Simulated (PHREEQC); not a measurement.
PHREEQC input (ion-association model, wateq4f.dat):

```
SOLUTION 1
  temp 80
  units mmol/kgw
  pH 7 charge
  S(6) 3.2
  Cl 13.8
  Al 4.6
END
```

Output (species under 1e-12 mol/kgw left out):

```
Initial solution 1.

-----------------------------Solution composition------------------------------

	Elements           Molality       Moles

	Al                4.600e-03   4.600e-03
	Cl                1.380e-02   1.380e-02
	S(6)              3.200e-03   3.200e-03

----------------------------Description of solution----------------------------

                                       pH  =   2.304      Charge balance
                                       pe  =   4.000
                        Activity of water  =   1.000
                 Ionic strength (mol/kgw)  =   2.482e-02
                       Mass of water (kg)  =   1.000e+00
                 Total alkalinity (eq/kg)  =  -6.400e-03
                       Temperature (°C)  =  80.00
                  Electrical balance (eq)  =   2.136e-10
 Percent error, 100*(Cat-|An|)/(Cat+|An|)  =   0.00
                               Iterations  =  12
                                  Total H  = 1.110190e+02
                                  Total O  = 5.551910e+01

----------------------------Distribution of species----------------------------

                                               Log       Log       Log    mole V
   Species          Molality    Activity  Molality  Activity     Gamma  cm³/mol

   H+              5.707e-03   4.962e-03    -2.244    -2.304    -0.061      0.00
   OH-             5.861e-11   4.922e-11   -10.232   -10.308    -0.076     (0)
   H2O             5.551e+01   9.996e-01     1.744    -0.000     0.000     18.54
Al            4.600e-03
   Al+3            2.749e-03   7.795e-04    -2.561    -3.108    -0.547     (0)
   AlSO4+          1.749e-03   1.480e-03    -2.757    -2.830    -0.073     (0)
   AlOH+2          7.392e-05   3.884e-05    -4.131    -4.411    -0.280     (0)
   Al(SO4)2-       2.257e-05   1.910e-05    -4.646    -4.719    -0.073     (0)
   AlHSO4+2        2.876e-06   1.462e-06    -5.541    -5.835    -0.294     (0)
   Al(OH)2+        2.361e-06   2.010e-06    -5.627    -5.697    -0.070     (0)
   Al(OH)3         9.599e-10   9.654e-10    -9.018    -9.015     0.002     (0)
   Al(OH)4-        1.808e-12   1.530e-12   -11.743   -11.815    -0.073     (0)
Cl            1.380e-02
   Cl-             1.380e-02   1.160e-02    -1.860    -1.936    -0.075     (0)
S(6)          3.200e-03
   AlSO4+          1.749e-03   1.480e-03    -2.757    -2.830    -0.073     (0)
   HSO4-           7.684e-04   6.501e-04    -3.114    -3.187    -0.073     (0)
   SO4-2           6.342e-04   3.289e-04    -3.198    -3.483    -0.285     (0)
   Al(SO4)2-       2.257e-05   1.910e-05    -4.646    -4.719    -0.073     (0)
   AlHSO4+2        2.876e-06   1.462e-06    -5.541    -5.835    -0.294     (0)

------------------------------Saturation indices-------------------------------

  Phase               SI** log IAP   log K(353 K,   1 atm)

  Al(OH)3(a)       -3.97      3.80    7.77  Al(OH)3
  Basaluminite    -15.57      7.13   22.70  Al4(OH)10SO4
  Boehmite         -1.56      3.80    5.37  AlOOH
  Diaspore         -0.26      3.80    4.06  AlOOH
  Gibbsite         -1.70      3.80    5.51  Al(OH)3
  H2(g)           -12.61    -15.96   -3.35  H2
  H2O(g)           -0.31     -0.00    0.31  H2O
  Jurbanite        -1.06     -4.29   -3.23  AlOHSO4
  O2(g)           -42.37    -45.48   -3.11  O2

**For a gas, SI = log10(fugacity). Fugacity = pressure * phi / 1 atm.
  For ideal gases, phi = 1.
```

No solid was allowed to form. Complexes and solids missing from the database can't appear. At this temperature some constants are extrapolated from 25 °C, and those without enthalpy data are left unchanged. Rows of some solids may be left out of the saturation table. The pe isn't typed and stays at its default of 4, so the indices of metals, sulfur and redox gases mean little. Solids whose constants lack an enthalpy keep their 25 °C log K in the table.
